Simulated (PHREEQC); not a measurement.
Consider water at 30 °C with 2.6 mmol/kgw KF, 0.08 mmol/kgw Cs2SO4 and 0.85 mmol/kgw BaCl2. Closed to the air; pH follows from the charge balance.

All values are PHREEQC results (ion-association model, wateq4f.dat), not measurements.

Precipitation was switched off in this run.

Q: Order these S species by the share of S that they hold, largest first: BaSO4, KSO4-, SO4-2.

A: SO4-2 (81 %), BaSO4 (18 %), KSO4- (1.2 %)

The pH is 7.25 and the ionic strength 0.00533 mol/kgw. The solution is supersaturated, for example in Barite, so a real one may precipitate; this is no full list. Species that the database lacks are ignored.
